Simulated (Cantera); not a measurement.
# Si + O2 + N2 (thermal oxidation and active oxidation of silicon)

A closed system holds: 1 mol Si, a varied amount of O2, 22 mol N2, held at 0.473 Torr.

Equilibrium computed with Cantera from the NASA thermochemical tables; the gas is ideal and each condensed phase is pure. Candidate condensed phases: Si, SiO2, Si2N2O, Si3N4; 16 gas species. N2 is the only nitrogen source here; it is nearly inert below about 1500 K, so the nitride shown seldom forms there in practice. Mutual solubility and eutectic melting of coexisting phases are not modelled. The tables hold silica as quartz up to 1696 K and as liquid above; real silica turns to tridymite and cristobalite and melts near 1996 K. The numbers say what is thermodynamically allowed, not how fast it happens.

Map the stable condensed phases over T = 1075, 1175, 1275, 1375, 1475, 1575, 1675, 1775, 1875, 1975 K and n(O2) in mol = 0.018, 0.033, 0.061, 0.11, 0.21, 0.39, 0.73, 1.4, 2.5.


```
T in K \ n(O2) in mol
         0.018 0.033 0.061  0.11  0.21  0.39  0.73   1.4   2.5
   1975      A     A     A     A     A     A     B     B     B
   1875      C     C     C     C     C     A     B     B     B
   1775      C     C     C     C     C     C     B     B     B
   1675      C     C     C     C     C     C     B     B     B
   1575      D     D     E     E     E     F     B     B     B
   1475      E     E     E     E     E     G     G     B     B
   1375      E     E     E     E     E     G     G     B     B
   1275      E     E     E     E     E     G     G     B     B
   1175      E     E     E     E     E     G     G     B     B
   1075      E     E     E     E     E     G     G     B     B
```
A: gas only; B: SiO2; C: Si; D: Si3N4; E: Si2N2O + Si3N4; F: Si2N2O; G: SiO2 + Si2N2O.
